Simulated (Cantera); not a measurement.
# SiH4 + C2H4 + H2 (silicon carbide growth)

Charge: 1 mol SiH4, 0.31 mol C2H4, a varied amount of H2, equilibrated at 24.0 mbar.

Method: chemical equilibrium by Gibbs-energy minimisation in Cantera with the NASA 1993 tables (ideal gas, pure condensed phases). Candidate condensed phases: C, C6H6, C7H8, C8H18, Si, SiC; 87 gas species. Mutual solubility and eutectic melting of coexisting phases are not modelled. The numbers say what is thermodynamically allowed, not how fast it happens.

Stable condensed phases:

```
T in °C \ n(H2) in mol
           74  110  150  220  320  450  650  930 1300
   1677     A    A    A    A    B    B    B    B    B
   1627     A    A    A    A    A    A    B    B    B
   1577     A    A    A    A    A    A    A    A    B
   1527     A    A    A    A    A    A    A    A    A
   1477     A    A    A    A    A    A    A    A    A
   1427     A    A    A    A    A    A    A    A    A
   1377     A    A    A    A    A    A    A    A    A
   1327     A    A    A    A    A    A    A    A    A
   1277     A    A    A    A    A    A    A    A    A
   1227     A    A    A    A    A    A    A    A    A
```

A: Si + SiC; B: SiC.
